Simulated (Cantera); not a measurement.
A perfectly stirred reactor is fed with CH4 : C2H6 : O2 : N2 : CO2 = 1 : 0.42 : 2.48 : 9.32 : 1.2 (molar parts), equivalence ratio 1.4, at 2.50 bar; it is adiabatic with a 475 K inlet, and is followed from long to short residence time, starting on the burning branch (τ in s: 0.028, 0.014, 0.0073, 0.0037, 0.0019, 0.00096, 0.00049, 0.00025, 0.00013, 6.5e-05).

Detailed kinetics in Cantera: GRI-Mech 3.0 (53 species, 325 reactions).

x: mole fraction; the columns are a selection and need not sum to one.

| τ (s) | T (K) | x CH4 | x C2H6 | x O2 | x CH2O | x CH3 | x C2H4 | x H2O2 |
|---|---|---|---|---|---|---|---|---|
| 0.028 | 1945 | 0.000644 | 2.37e-6 | 0.000505 | 9.17e-6 | 0.000112 | 9.33e-6 | 1.14e-8 |
| 0.014 | 1942 | 0.000804 | 4.50e-6 | 0.000829 | 1.43e-5 | 0.000164 | 1.75e-5 | 2.05e-8 |
| 0.0073 | 1936 | 0.000954 | 8.04e-6 | 0.00129 | 2.11e-5 | 0.000227 | 3.03e-5 | 3.53e-8 |
| 0.0037 | 1927 | 0.00114 | 1.46e-5 | 0.00205 | 3.15e-5 | 0.000315 | 5.26e-5 | 6.19e-8 |
| 0.0019 | 1913 | ? | ? | ? | ? | ? | ? | ? |
| 0.00096 | 1886 | 0.00203 | 5.59e-5 | 0.00569 | 7.55e-5 | 0.000623 | 0.000183 | 2.00e-7 |
| 0.00049 | 1821 | 0.00382 | 0.000163 | 0.0120 | 0.000140 | 0.000936 | 0.000503 | 4.41e-7 |
| 0.00025 | 475 | 0.0693 | 0.0291 | 0.172 | <1e-12 | <1e-12 | <1e-12 | <1e-12 |
| 0.00013 | 475 | 0.0693 | 0.0291 | 0.172 | <1e-12 | <1e-12 | <1e-12 | <1e-12 |
| 6.5e-5 | 475 | 0.0693 | 0.0291 | 0.172 | <1e-12 | <1e-12 | <1e-12 | <1e-12 |

### Question
Fill in the missing entries.

### Answer

- 0.0019, x CH4: 0.00144
- 0.0019, x C2H6: 2.71e-5
- 0.0019, x O2: 0.00328
- 0.0019, x CH2O: 4.74e-5
- 0.0019, x CH3: 0.000435
- 0.0019, x C2H4: 9.27e-5
- 0.0019, x H2O2: 1.08e-7
